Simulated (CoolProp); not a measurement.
The fluid at 289.24 K and 0.0213 MPa is throttled through a valve to 0.00834 MPa with no heat exchange. The same conditions are run with several fluids, on thermodynamics alone (safety and materials aside).

Values from CoolProp's reference Helmholtz-energy equation of state of each fluid (R1233zd(E): Akasaka 2022; R1234ze(E): Thol 2016; R1336mzz(E): Akasaka 2023; CF4 (R14): Platzer 1990; R115: Lemmon 2016). The equations of Platzer and Polt are older, rougher fits.

```
fluid        temperature change (K)  final density (kg/m³)
-----------  ----------------------  ---------------------
R1233zd(E)                      ___                    ___
R1234ze(E)                     -0.3                    ___
R1336mzz(E)                    -0.3                    ___
CF4 (R14)                       ___                    ___
R115                            ___                    ___
```

Question: Complete the blanks.

Answer: 
- R1233zd(E), temperature change (K): -0.4
- R1233zd(E), final density (kg/m³): 0.455
- R1234ze(E), final density (kg/m³): 0.397
- R1336mzz(E), final density (kg/m³): 0.572
- CF4 (R14), temperature change (K): -0.1
- CF4 (R14), final density (kg/m³): 0.305
- R115, temperature change (K): -0.2
- R115, final density (kg/m³): 0.537
